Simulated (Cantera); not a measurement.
Predominance diagram of Fe at 552 °C against the partial pressures of O2 and SO2 (log10, bar). Standard-state values (1 bar) from the NASA 1993 polynomials, evaluated with Cantera. Candidates: Fe(α), FeO(s), FeS(s), FeSO4(s), FeS2(s), Fe2O3(s), Fe2(SO4)3(s), Fe3O4(s). Only these pure phases compete in this equilibrium. FeO, FeS: taken at fixed stoichiometry.

```
log p(SO2) \ log p(O2)
        columns: -20, -19.1, -18.2, -17.3, -16.4, -15.5, -14.5, -13.6, -12.7, -11.8, -10.9, -10, -9.1, -8.2, -7.3, -6.4, -5.5, -4.5, -3.6, -2.7, -1.8, -0.9, 0
      0  A A B C C D D D D D D D E E E F F F F F F F A
     -2  B C C C C D D D D D D D D D D D D D F F F F F
     -4  C C C C C D D D D D D D D D D D D D D D D D D
     -6  C C C C C D D D D D D D D D D D D D D D D D D
     -8  C C C C C D D D D D D D D D D D D D D D D D D
    -10  C C C C C D D D D D D D D D D D D D D D D D D
    -12  C C C C C D D D D D D D D D D D D D D D D D D
    -14  C C C C C D D D D D D D D D D D D D D D D D D
    -16  C C C C C D D D D D D D D D D D D D D D D D D
    -18  C C C C C D D D D D D D D D D D D D D D D D D
    -20  C C C C C D D D D D D D D D D D D D D D D D D
    -22  C C C C C D D D D D D D D D D D D D D D D D D
```

A: out of reach (another gas would pass 10 bar, or a non-metal would condense); B: FeS2(s); C: Fe3O4(s); D: Fe2O3(s); E: FeSO4(s); F: Fe2(SO4)3(s).
